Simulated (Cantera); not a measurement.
A perfectly stirred reactor is fed with 3.25 % C2H4, 20.3 % O2, 76.4 % N2, at 101000 Pa; it is adiabatic with a 348 K inlet, and is followed from long to short residence time, starting on the burning branch (τ in s: 0.037, 0.018, 0.0089, 0.0044, 0.0021, 0.001, 0.00051, 0.00025, 0.00012, 6e-05, 2.9e-05).

Model: GRI-Mech 3.0 (53 species, 325 reactions), integrated in Cantera. GRI-Mech 3.0 was tuned for natural gas; its chemistry of ethylene as a main component is partial and can be far from experiment.

One state of this run: T (K) = 1578; x C2H4 = 2.22e-5; x O2 = 0.106; x NO = 4.65e-6; x CH2O = 2.18e-6; x CH2 = 4.34e-8; x CO = 0.00138. x: mole fraction; the columns are a selection and need not sum to one.

Question: Which value of τ (s) does it belong to?
A) 0.018
B) 0.037
C) 0.0021
D) 0.00051

Answer: A, 0.018
